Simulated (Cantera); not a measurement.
Dilute partial oxidation

An isothermal, constant-pressure homogeneous reactor starts with 2.43 % C2H4, 0.311 % O2, 97.3 % N2, equivalence ratio 23, at 1323 K and 2.27 atm.

Computed with Cantera and GRI-Mech 3.0 (53 species, 325 reactions). GRI-Mech 3.0 was tuned for natural gas; its chemistry of ethylene as a main component is partial and can be far from experiment. GRI-Mech 3.0 stops at C3 and has no aromatics, soot or wall deposition, so with more carbon than oxygen in the feed, carbon stays in small species such as C2H2 where larger ones or solid carbon would form.

```
t (s)      x C2H4      x O2    x CH2O   x CH2CO     x HCO     x H2     x CH2
--------  -------  --------  --------  --------  --------  -------  --------
4.00e-5    0.0243   0.00311   1.27e-9   2.95e-9  4.47e-11  4.04e-7    <1e-12
0.000123   0.0243   0.00311   5.48e-7   1.27e-6   1.59e-8  4.73e-6  4.55e-11
0.000381   0.0205   0.00165  0.000202  0.000653   6.95e-7  0.00295   7.71e-7
0.00118    0.0169  0.000579   8.96e-5  0.000689   8.73e-8  0.00632   2.27e-7
0.00363    0.0140  0.000188   2.40e-5  0.000467   1.05e-8  0.00907   5.09e-8
0.0112     0.0108   4.97e-5   4.46e-6  0.000208   1.08e-9   0.0120   1.06e-8
0.0346    0.00741   1.04e-5   6.37e-7   4.64e-5  1.04e-10   0.0151   1.56e-9
0.107     0.00452   1.68e-6   7.24e-8   3.59e-6  2.02e-11   0.0178  1.11e-10
0.330     0.00250   1.10e-7   3.87e-9   1.91e-7  1.13e-11   0.0197  9.56e-12
1.02      0.00182  2.81e-10  3.48e-10   1.25e-7  9.81e-12   0.0203  6.39e-12
3.15      0.00177    <1e-12  3.48e-10   1.23e-7  9.28e-12   0.0201  6.31e-12
9.72      0.00170    <1e-12  3.69e-10   1.16e-7  8.25e-12   0.0195  6.23e-12
30.0      0.00157    <1e-12  4.01e-10   1.04e-7  6.88e-12   0.0183  6.13e-12
```
x: mole fraction; the columns are a selection and need not sum to one.

Equilibrium at this temperature and pressure: C2H4 0.000477, O2 <1e-12, CH2O 1.36e-10, CH2CO 3.87e-9, HCO 7.64e-12, H2 0.0210, CH2 2.35e-12 (gas phase only).
